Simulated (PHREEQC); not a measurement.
1 kg of water holding 30 mmol/kgw KCl, 96 mmol/kgw MgSO4, 3.3 mmol/kgw MgCl2 and 17 mmol/kgw H3BO3 is evaporated at 25 °C; the solids stay in contact with the brine. The system is closed to CO2. The run lets Arcanite, Bischofite, Brucite, Carnallite, Epsomite, Hexahydrite, Kainite, Kieserite, Leonite, Misenite, Schoenite, Sylvite, Boric_acid,s, KB5O8:4H2O, K2B4O7:4H2O, MgCl2_4H2O precipitate or redissolve, and no other solid.

The series has 23 steps of water left (kg), from 1 to 0.003925.

Computed with PHREEQC (Pitzer model, pitzer.dat).

Problem. Which solids form, in which order, and at which step of the series does each first stand?

Solution. Epsomite from water left = 0.02744 kg (pH 3.34); Schoenite from water left = 0.02744 kg (pH 3.34), last present at water left = 0.006918 kg; Boric_acid,s from water left = 0.01902 kg (pH 3.11); Kainite from water left = 0.003925 kg (pH 2.56); Leonite from water left = 0.003925 kg (pH 2.56).
